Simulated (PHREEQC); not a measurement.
PHREEQC input (ion-association model, wateq4f.dat):

```
SOLUTION 1
  temp 25
  units mol/kgw
  pH 7 charge
  Cl 0.42
  Fe(3) 0.14
END
```

Output (species under 1e-12 mol/kgw left out):

```
Initial solution 1.

-----------------------------Solution composition------------------------------

	Elements           Molality       Moles

	Cl                4.200e-01   4.200e-01
	Fe(3)             1.400e-01   1.400e-01

----------------------------Description of solution----------------------------

                                       pH  =   1.851      Charge balance
                                       pe  =   4.000
                        Activity of water  =   0.992
                 Ionic strength (mol/kgw)  =   5.136e-01
                       Mass of water (kg)  =   1.000e+00
                 Total alkalinity (eq/kg)  =  -2.800e-01
                       Temperature (°C)  =  25.00
                  Electrical balance (eq)  =  -1.051e-10
 Percent error, 100*(Cat-|An|)/(Cat+|An|)  =  -0.00
                               Iterations  =  12
                                  Total H  = 1.110493e+02
                                  Total O  = 5.552466e+01

----------------------------Distribution of species----------------------------

                                               Log       Log       Log    mole V
   Species          Molality    Activity  Molality  Activity     Gamma  cm³/mol

   H+              1.844e-02   1.408e-02    -1.734    -1.851    -0.117      0.00
   OH-             1.119e-12   7.054e-13   -11.951   -12.152    -0.200     (0)
   H2O             5.551e+01   9.922e-01     1.744    -0.003     0.000     18.07
Cl            4.200e-01
   Cl-             3.083e-01   1.978e-01    -0.511    -0.704    -0.193     (0)
   FeCl+2          7.336e-02   1.563e-02    -1.135    -1.806    -0.672     (0)
   FeCl2+          1.882e-02   1.381e-02    -1.725    -1.860    -0.134     (0)
   FeCl3           2.427e-04   2.732e-04    -3.615    -3.564     0.051     (0)
Fe(3)         1.400e-01
   FeCl+2          7.336e-02   1.563e-02    -1.135    -1.806    -0.672     (0)
   Fe+3            2.968e-02   2.616e-03    -1.528    -2.582    -1.055     (0)
   FeCl2+          1.882e-02   1.381e-02    -1.725    -1.860    -0.134     (0)
   FeOH+2          5.587e-03   1.190e-03    -2.253    -2.924    -0.672     (0)
   Fe2(OH)2+4      5.378e-03   3.813e-05    -2.269    -4.419    -2.149     (0)
   Fe3(OH)4+5      5.049e-04   2.212e-07    -3.297    -6.655    -3.358     (0)
   FeCl3           2.427e-04   2.732e-04    -3.615    -3.564     0.051     (0)
   Fe(OH)2+        4.022e-05   2.777e-05    -4.396    -4.556    -0.161     (0)
   Fe(OH)3         2.239e-10   2.521e-10    -9.650    -9.598     0.051     (0)

------------------------------Saturation indices-------------------------------

  Phase               SI** log IAP   log K(298 K,   1 atm)

  Fe(OH)2.7Cl.3     5.24      2.20   -3.04  Fe(OH)2.7Cl0.3
  Fe(OH)3(a)       -1.93      2.96    4.89  Fe(OH)3
  Goethite          3.96      2.96   -1.00  FeOOH
  H2(g)           -11.70    -14.85   -3.15  H2
  H2O(g)           -1.51     -0.00    1.51  H2O
  Hematite          9.94      5.93   -4.01  Fe2O3
  Maghemite        -0.45      5.93    6.39  Fe2O3
  O2(g)           -59.79    -62.68   -2.89  O2

**For a gas, SI = log10(fugacity). Fugacity = pressure * phi / 1 atm.
  For ideal gases, phi = 1.
```

This is a speciation only: nothing precipitates in the calculation. Examples of supersaturated solids here: Hematite (slow to form), Goethite (slow to form). Others may be too. Species that the database lacks are ignored. Rows of some solids may be left out of the saturation table. The pe isn't typed and stays at its default of 4, so the indices of metals, sulfur and redox gases mean little.
